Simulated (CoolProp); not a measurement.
A simple Rankine cycle with acetone: condensing at 295.15 K, boiler at 2.8 MPa, turbine inlet 549 K, turbine efficiency 0.7, pump efficiency 0.7, no recuperator. Each further row changes one setting.

Computed with CoolProp (reference Helmholtz-energy equation of state, Lemmon 2006). It is a short technical equation, of lower accuracy than the large ones.

```csv
case,thermal efficiency (%),net work (kJ/kg),heat in (kJ/kg),turbine exit temperature (K),volume ratio over the turbine
as stated,21.1,190,898,410.9,(withheld)
condensing temperature 287.15 K,22.1,202,915,402.8,(withheld)
boiler pressure 1.96 MPa,20.1,184,919,426.3,64.7
turbine efficiency 0.6,18.0,162,898,427.8,(withheld)
```

Problem. Complete the blanks.

Solution. 
- as stated, volume ratio over the turbine: 95.8
- condensing temperature 287.15 K, volume ratio over the turbine: 135
- turbine efficiency 0.6, volume ratio over the turbine: 99.8
